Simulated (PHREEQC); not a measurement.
Synthetic water in mg/kgw, 20 °C, pH 8.53:

```tsv
constituent	mg/kgw
Na	6570
K	4.39
Ca	616
Mg	670
Cl	11500
S(6) as SO4	1300
Alkalinity as HCO3	2.65
Sr	491
```

Valence states are taken as typed.

Computed with PHREEQC (Pitzer model, pitzer.dat).

No solid was allowed to form.

Question: Order these C species by the share of C that they hold, largest first: CO3-2, MgCO3, CO2, HCO3-.

Answer: HCO3- (88 %), CO3-2 (6.8 %), MgCO3 (4.9 %), CO2 (0.40 %)

The pH is 8.53 and the ionic strength 0.429 mol/kgw. Examples of supersaturated solids here: Celestite. Others may be too.
